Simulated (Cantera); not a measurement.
Input: 1 mol HF, 0.016 mol SO2, 2.8 mol O2, held at 1223 K and 100000 Pa.

Equilibrium computed with Cantera from the NASA thermochemical tables; the gas is ideal and each condensed phase is pure. Candidate condensed phases: H2O, H2SO4, S; 43 gas species. Kinetics and transport are ignored.

Base state: O2 0.734, HF 0.262, SO2 0.00351, SO3 0.000644, H2O 4.04e-5, SO2F2 4.03e-5 (mole fractions); condensed: gas only.

### Question
What changes in the equilibrium state with this change: SO2 from 0.016 to 0.34 mol?

### Answer
```
species    before     after
-------  --------  --------
O2          0.734     0.674
HF          0.262     0.243
SO2       0.00351    0.0701
SO3      0.000644    0.0123
SO2F2     4.03e-5  0.000164
H2O       4.04e-5  0.000164
```
